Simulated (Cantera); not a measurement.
Cantera with NASA thermochemical tables; ideal gases at 1 bar, condensed phases pure. Values are per mole of reaction as written; species without (g) are pure solids or liquids, kept so even where they would boil at 1 bar. TiO, FeO: taken at fixed stoichiometry.

a) 2 Ti + O2(g) → 2 TiO
b) 2 Pb + O2(g) → 2 PbO(g)
c) 2 B + O2(g) → B2O2(g)
d) 4 Li + O2(g) → 2 Li2O
e) 2 Fe + O2(g) → 2 FeO

Task: Order these by ΔG° at 1773 K, most negative first.

Result: a (-756 kJ), d (-726 kJ), c (-498 kJ), e (-320 kJ), b (-66 kJ)
